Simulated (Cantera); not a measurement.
Standard-state values (1 bar) from the NASA 1993 polynomials, evaluated with Cantera. Values are per mole of reaction as written; species without (g) are pure solids or liquids, kept so even where they would boil at 1 bar. TiO: taken at fixed stoichiometry.

Between 1325 and 2925 K, where is each reaction favourable under standard conditions?
- 3 TiO ⇌ 3 Ti + O₃(g)


- 3 TiO ⇌ 3 Ti + O₃(g): ΔG° is 1482 kJ at 1325 K and 1217 kJ at 2925 K; it stays positive (K < 1). ΔH° is 1652 kJ and ΔS° 149 J/K at 2925 K.
